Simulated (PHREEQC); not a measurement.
Synthetic water in mmol/kgw, 25 °C, pH 6.92, pe -1.4:

```
constituent           mmol/kgw
--------------------  --------
Na                        91.1
K                        0.493
Ca                        3.37
Mg                        9.84
Cl                        97.1
S(6)                      13.7
Alkalinity (meq/kgw)  0.000107
Sr                       0.949
```

Cl is adjusted to close the charge balance.
Valence states are taken as typed.

Equilibrium calculation in PHREEQC: ion-association model, phreeqc.dat.

Precipitation was switched off in this run.

**Question.** Order these S species by the share of S that they hold, largest first: SrSO4, CaSO4, NaSO4-, SO4-2, MgSO4.

**Answer.** SO4-2 (69 %), MgSO4 (15 %), NaSO4- (10 %), CaSO4 (4.1 %), SrSO4 (1.2 %)

The ionic strength is 0.134 mol/kgw. Examples of supersaturated solids here: Celestite. Others may be too. Complexes and solids missing from the database can't appear.
